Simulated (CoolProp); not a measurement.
The fluid at 298.15 K and 0.953 MPa is compressed adiabatically to 6.25 MPa with isentropic efficiency 0.9. The same conditions are run with several fluids, on thermodynamics alone (safety and materials aside).

Computed with CoolProp (reference Helmholtz-energy equation of state of each fluid (R1123: Akasaka 2020; nitrogen: Span 2000; sulfur hexafluoride: Guder 2009; C2F6 (R116): Lemmon 2006; ethylene: Smukala 2000)).

```json
[
 {"fluid": "R1123", "work (kJ/kg)": "[?]", "final temperature (K)": "397.8", "final density (kg/m³)": "214"},
 {"fluid": "nitrogen", "work (kJ/kg)": "248", "final temperature (K)": "533.8", "final density (kg/m³)": "38.4"},
 {"fluid": "sulfur hexafluoride", "work (kJ/kg)": "[?]", "final temperature (K)": "375.6", "final density (kg/m³)": "458"},
 {"fluid": "C2F6 (R116)", "work (kJ/kg)": "32.7", "final temperature (K)": "368.2", "final density (kg/m³)": "402"},
 {"fluid": "ethylene", "work (kJ/kg)": "205", "final temperature (K)": "433.9", "final density (kg/m³)": "[?]"}
]
```

Problem. Complete the blanks.

Solution. 
- R1123, work (kJ/kg): 58.0
- sulfur hexafluoride, work (kJ/kg): 30.0
- ethylene, final density (kg/m³): 53.6
